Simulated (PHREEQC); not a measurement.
PHREEQC input (ion-association model, wateq4f.dat):

```
SOLUTION 1
  temp 76
  units mmol/kgw
  pH 7 charge
  Li 1.6
  F 4
  N(-3) 2
  Cs 0.125
END
```

Output (species under 1e-10 mol/kgw left out):

```
Initial solution 1.

-----------------------------Solution composition------------------------------

	Elements           Molality       Moles

	Cs                1.250e-04   1.250e-04
	F                 4.000e-03   4.000e-03
	Li                1.600e-03   1.600e-03
	N(-3)             2.000e-03   2.000e-03

----------------------------Description of solution----------------------------

                                       pH  =   4.748      Charge balance
                                       pe  =   4.000
                        Activity of water  =   1.000
                 Ionic strength (mol/kgw)  =   3.743e-03
                       Mass of water (kg)  =   1.000e+00
                 Total alkalinity (eq/kg)  =  -2.750e-04
                       Temperature (°C)  =  76.00
                  Electrical balance (eq)  =   1.645e-12
 Percent error, 100*(Cat-|An|)/(Cat+|An|)  =   0.00
                               Iterations  =   7
                                  Total H  = 1.110207e+02
                                  Total O  = 5.550622e+01

----------------------------Distribution of species----------------------------

                                               Log       Log       Log    mole V
   Species          Molality    Activity  Molality  Activity     Gamma  cm³/mol

   H+              1.912e-05   1.788e-05    -4.718    -4.748    -0.029      0.00
   OH-             1.231e-08   1.142e-08    -7.910    -7.942    -0.032     (0)
   H2O             5.551e+01   9.999e-01     1.744    -0.000     0.000     18.49
Cs            1.250e-04
   Cs+             1.250e-04   1.161e-04    -3.903    -3.935    -0.032     (0)
F             4.000e-03
   F-              3.739e-03   3.471e-03    -2.427    -2.460    -0.032     (0)
   HF              2.530e-04   2.532e-04    -3.597    -3.596     0.000     (0)
   HF2-            4.099e-06   3.805e-06    -5.387    -5.420    -0.032     (0)
   H2F2            2.255e-08   2.257e-08    -7.647    -7.646     0.000     (0)
Li            1.600e-03
   Li+             1.600e-03   1.490e-03    -2.796    -2.827    -0.031     (0)
N(-3)         2.000e-03
   NH4+            1.999e-03   1.857e-03    -2.699    -2.731    -0.032     (0)
   NH3             1.256e-06   1.256e-06    -5.901    -5.901     0.000     (0)

------------------------------Saturation indices-------------------------------

  Phase               SI** log IAP   log K(349 K,   1 atm)

  H2(g)           -17.50    -20.83   -3.34  H2
  H2O(g)           -0.38     -0.00    0.38  H2O
  NH3(g)           -6.80     -5.90    0.90  NH3
  O2(g)           -33.56    -36.66   -3.10  O2

**For a gas, SI = log10(fugacity). Fugacity = pressure * phi / 1 atm.
  For ideal gases, phi = 1.
```

This is a speciation only: nothing precipitates in the calculation. Away from 25 °C the constants follow the database's enthalpies or fits; those with neither stay at their 25 °C values. Rows of some solids may be left out of the saturation table. The pe isn't typed and stays at its default of 4, so the indices of metals, sulfur and redox gases mean little. Solids whose constants lack an enthalpy keep their 25 °C log K in the table.
